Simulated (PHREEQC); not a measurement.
Solution (85 °C): 1.6 mol/kgw NaCl and 0.17 mol/kgw Na2SO4. Closed to the air; pH follows from the charge balance.

Model: Pitzer model, pitzer.dat, run in PHREEQC.

**Question.** Give the saturation index SI = log(IAP/K) of Halite (NaCl), Thenardite (Na2SO4), Mirabilite (Na2SO4:10H2O), before anything precipitates. Which could form?

**Answer.** Halite -1.53; Thenardite -1.39; Mirabilite -2.54. All of them are undersaturated.

Away from 25 °C the constants follow the database's enthalpies or fits; those with neither stay at their 25 °C values.
